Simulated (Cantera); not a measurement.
A Cantera script and its output.

```python
import numpy as np
import cantera as ct

gas = ct.Solution("gri30.yaml")
gas.TPX = 1448, 101325, {'C2H4': 1, 'O2': 2.5, 'N2': 9.4}
reactor = ct.IdealGasReactor(gas, energy="on", clone=False)
net = ct.ReactorNet([reactor])
net.rtol, net.atol = 1e-08, 1e-16
show = ['C2H4', 'O2', 'H2O', 'CO', 'NO']
times = np.geomspace(1e-06, 2, 12)

steps = ct.SolutionArray(gas, extra=["t"])
rows = []
print(f"{'t/s':>10s}{'T/K':>9s}{'P/Pa':>11s}" + "".join(f"{s:>11s}" for s in show))
for t in times:
    while net.time < t:
        t_next = net.step()
        steps.append(gas.state, t=t_next)
    rows.append([np.interp(t, steps.t, y) for y in (steps.T, steps.P, *steps(*show).X.T)])
    print(f"{t:10.3e}{rows[-1][0]:9.1f}{rows[-1][1]:11.4g}" + "".join(f"{x:11.3e}" for x in rows[-1][2:]))
rate = np.gradient(steps.T, steps.t)
print("integrator steps:", len(steps.t))
if steps.T.max() > steps.T[0] + 200:
    print(f"time of steepest temperature rise: {steps.t[rate.argmax()]:.4e} s")
gas.TPX = 1448, 101325, {'C2H4': 1, 'O2': 2.5, 'N2': 9.4}
gas.equilibrate("UV")
print(f"equilibrium (UV): T = {gas.T:.1f} K  " + "  ".join(f"{s} {gas[s].X[0]:.3e}" for s in show))
```

Output:

```
       t/s      T/K       P/Pa       C2H4         O2        H2O         CO         NO
 1.000e-06   1448.0  1.013e+05  7.752e-02  1.938e-01  7.832e-11  3.922e-10  2.232e-19
 3.740e-06   1448.0  1.013e+05  7.752e-02  1.938e-01  2.831e-09  7.809e-09  5.719e-18
 1.398e-05   1448.0  1.013e+05  7.751e-02  1.938e-01  4.681e-07  1.124e-06  8.926e-16
 5.230e-05   2909.8  2.249e+05  1.030e-21  1.919e-02  8.779e-02  9.692e-02  6.657e-04
 1.956e-04   3039.1  2.327e+05  3.801e-21  1.510e-02  9.443e-02  9.534e-02  7.447e-03
 7.313e-04   3032.2  2.321e+05  4.141e-21  1.391e-02  9.457e-02  9.580e-02  1.166e-02
 2.735e-03   3032.1  2.321e+05  4.146e-21  1.389e-02  9.458e-02  9.581e-02  1.172e-02
 1.023e-02   3032.1  2.321e+05  4.146e-21  1.389e-02  9.458e-02  9.581e-02  1.172e-02
 3.824e-02   3032.1  2.321e+05  4.146e-21  1.389e-02  9.458e-02  9.581e-02  1.172e-02
 1.430e-01   3032.1  2.321e+05  4.146e-21  1.389e-02  9.458e-02  9.581e-02  1.172e-02
 5.348e-01   3032.1  2.321e+05  4.146e-21  1.389e-02  9.458e-02  9.581e-02  1.172e-02
 2.000e+00   3032.1  2.321e+05  4.146e-21  1.389e-02  9.458e-02  9.581e-02  1.172e-02
integrator steps: 1626
time of steepest temperature rise: 3.8642e-05 s
equilibrium (UV): T = 3032.1 K  C2H4 4.468e-21  O2 1.389e-02  H2O 9.458e-02  CO 9.581e-02  NO 1.172e-02
```

Model: GRI-Mech 3.0 (53 species, 325 reactions), integrated in Cantera. GRI-Mech 3.0 was tuned for natural gas; its chemistry of ethylene as a main component is partial and can be far from experiment. Above 3000 K some thermodynamic fits are extrapolated.
